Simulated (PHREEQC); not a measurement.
0.46 mol of Pyrite (FeS2) reacts with 1 kg of water holding 70 mmol/kgw NaCl at 25 °C by the database's rate law, with log area 1 (m² per mol), exponents 0.67, 0.5 (O2) and -0.11 (H+). O2 is buffered at 0.21 atm. No CO2 enters from the air. Nothing may precipitate in this run.

All values are PHREEQC results (ion-association model, phreeqc.dat), not measurements.

**Question.** Predict pH, dissolved Fe (mol/kgw) at time (s) = 2390, 95100.

**Answer.** 
```json
[
 {"time (s)": "2390", "pH": "4.97", "dissolved Fe (mol/kgw)": "4.37e-6"},
 {"time (s)": "95100", "pH": "3.63", "dissolved Fe (mol/kgw)": "0.000124"}
]
```

Along this series the solution becomes supersaturated in solids that the run did not let form, among them Fe(OH)3(a).
